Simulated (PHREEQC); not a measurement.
Predominance of As at 25 °C: total As 2e-05 mol/kgw, C(4) 0.00079, in an inert sodium salt; pH is set by adding NaOH or an inert acid, and the ionic strength runs from 0.10 to 0.25 mol/kgw over the map. No CO2 enters from the air. The second axis is pe, inside the stability field of water, with full redox equilibrium; C(-4) is shut off. The run lets Arsenolite, As_native precipitate or redissolve, and no other solid.  Each point names the form that holds most of the As.

Model: ion-association model, wateq4f.dat, run in PHREEQC.

### Question
Which form predominates at each of these points? (1) pH 13, pe -8 (Eh -0.47 V); (2) pH 1, pe 16 (Eh 0.95 V); (3) pH 13, pe 1 (Eh 0.06 V); (4) pH 5, pe 10 (Eh 0.59 V).

### Answer
(1) AsO4-3; (2) H3AsO4 (aq); (3) AsO4-3; (4) H2AsO4-.

Phases and species missing from the database can't appear, and slow reactions may keep a real system off this map.
